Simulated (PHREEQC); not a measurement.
Part of a PHREEQC output (ion-association model, wateq4f.dat) (species under 1e-09 mol/kgw left out):

```
Initial solution 1.

-----------------------------Solution composition------------------------------

	Elements           Molality       Moles

	Cs                2.400e-04   2.400e-04
	F                 1.606e-01   1.606e-01
	Si                5.200e-05   5.200e-05

----------------------------Description of solution----------------------------

                                       pH  =   2.024      Charge balance
                                       pe  =   4.000
                        Activity of water  =   0.998
                 Ionic strength (mol/kgw)  =   1.068e-02
                       Mass of water (kg)  =   1.000e+00
                 Total alkalinity (eq/kg)  =  -1.603e-01
                       Temperature (°C)  =  25.00
                  Electrical balance (eq)  =  -8.132e-19
 Percent error, 100*(Cat-|An|)/(Cat+|An|)  =  -0.00
                               Iterations  =  19
                                  Total H  = 1.111725e+02
                                  Total O  = 5.550622e+01

----------------------------Distribution of species----------------------------

                                               Log       Log       Log    mole V
   Species          Molality    Activity  Molality  Activity     Gamma  cm³/mol

   H+              1.039e-02   9.468e-03    -1.983    -2.024    -0.040      0.00
   H2O             5.551e+01   9.976e-01     1.744    -0.001     0.000     18.07
Cs            2.400e-04
   Cs+             2.400e-04   2.158e-04    -3.620    -3.666    -0.046     (0)
F             1.606e-01
   HF              9.734e-02   9.758e-02    -1.012    -1.011     0.001     (0)
   H2F2            2.475e-02   2.481e-02    -1.606    -1.605     0.001     (0)
   F-              7.659e-03   6.872e-03    -2.116    -2.163    -0.047     (0)
   HF2-            2.868e-03   2.573e-03    -2.542    -2.590    -0.047     (0)
   SiF6-2          5.200e-05   3.434e-05    -4.284    -4.464    -0.180     (0)
Si            5.200e-05
   SiF6-2          5.200e-05   3.434e-05    -4.284    -4.464    -0.180     (0)

------------------------------Saturation indices-------------------------------

  Phase               SI** log IAP   log K(298 K,   1 atm)

  Chalcedony      -10.02    -13.57   -3.55  SiO2
  Cristobalite     -9.99    -13.57   -3.59  SiO2
  H2(g)           -12.05    -15.20   -3.15  H2
  H2O(g)           -1.51     -0.00    1.51  H2O
  O2(g)           -59.09    -61.99   -2.89  O2
  Quartz           -9.59    -13.57   -3.98  SiO2
  Silicagel       -10.56    -13.57   -3.02  SiO2
  SiO2(a)         -10.86    -13.57   -2.71  SiO2

**For a gas, SI = log10(fugacity). Fugacity = pressure * phi / 1 atm.
  For ideal gases, phi = 1.
```

Task: What share of the F does its main species hold, and what mean charge does dissolved F carry?

Result: HF holds 61 % of the F; over all its species the charge per F is -0.07.

This is a speciation only: nothing precipitates in the calculation. wateq4f.dat counts part of the HF as a dimer, H2F2, which phreeqc.dat doesn't know; its constant is uncertain. SiF6-2 is the database's only silicon fluoride. Rows of some solids may be left out of the saturation table. The pe isn't typed and stays at its default of 4, so the indices of metals, sulfur and redox gases mean little.
